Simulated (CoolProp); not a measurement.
A simple Rankine cycle with CF3OCH3 (HFE-143m): condensing at 327.15 K, boiler at 2.98 MPa, turbine inlet 372.7 K, turbine efficiency 0.7, pump efficiency 0.8, no recuperator. Each further row changes one setting.

The numbers come from the reference Helmholtz-energy equation of state, Akasaka 2012 in CoolProp.

```tsv
case	thermal efficiency (%)	net work (kJ/kg)	heat in (kJ/kg)	turbine exit temperature (K)	volume ratio over the turbine
as stated	5.7	9.47	165	332.4	2.95
turbine inlet 392.7 K	6.1	12.1	200	358.5	2.69
condensing temperature 319.15 K	6.8	12.1	178	325.5	3.68
boiler pressure 2.09 MPa	3.9	7.43	189	353.5	1.79
turbine efficiency 0.6	4.7	7.80	165	333.6	2.98
```
